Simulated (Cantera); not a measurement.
Feed: 1 mol CuO, 9.5 mol CO, a varied amount of N2, 0.45 mol C, at 0.100 bar.

Equilibrium computed with Cantera from the NASA thermochemical tables; the gas is ideal and each condensed phase is pure. Candidate condensed phases: C, Cu, CuO, Cu2O; 27 gas species. Equilibrium is a limit: real reactors are often held back by kinetics, nucleation or transport.

Stable condensed phases, one row left out:

```
T in °C \ n(N2) in mol
          0.3 0.37 0.48  0.6 0.76 0.97  1.2  1.6    2  2.5  3.2    4  5.1
   2052     A    A    A    A    A    A    A    A    A    A    A    A    A
   2027     A    A    A    A    A    A    A    A    A    A    A    A    A
   2002     A    A    A    A    A    A    A    A    A    A    A    A    A
   1977     A    A    A    A    A    A    A    A    A    A    A    A    A
   1952     A    A    A    A    A    A    A    A    A    A    A    A    A
   1927     A    A    A    A    A    A    A    A    A    A    A    A    A
   1902     A    A    A    A    A    A    A    A    A    A    A    A    A
   1877     A    A    A    A    A    A    A    A    A    A    A    A    A
   1852     A    A    A    A    A    A    A    A    A    A    A    A    A
   1827     A    A    A    A    A    A    A    A    A    A    A    A    A
   1777     B    B    B    B    B    B    B    B    B    B    B    A    A
```

A: gas only; B: Cu.

Problem. Give the row for 1802 °C.

Solution. 0.3: Cu; 0.37: Cu; 0.48: Cu; 0.6: Cu; 0.76: Cu; 0.97: gas only; 1.2: gas only; 1.6: gas only; 2: gas only; 2.5: gas only; 3.2: gas only; 4: gas only; 5.1: gas only.
